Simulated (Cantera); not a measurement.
A freely propagating, adiabatic, planar premixed flame of 6.54 % C2H6, 17.6 % O2, 75.9 % N2, equivalence ratio 1.3, unburnt at 700 K and 13300 Pa; mixture-averaged transport, grid criteria slope 0.08 and curve 0.16, no radiation.

Cantera simulation using GRI-Mech 3.0 (53 species, 325 reactions); the numbers are that mechanism's predictions, not measurements. Burning velocities carry a grid error of a few per cent, more on coarse grids.

Q: Predict: laminar burning velocity; thermal thickness; peak x(CH4); peak x(H2); peak x(CO).

A: laminar burning velocity: 179 cm/s
thermal thickness: 2.01 mm
peak x(CH4): 0.00410
peak x(H2): 0.0454
peak x(CO): 0.0854
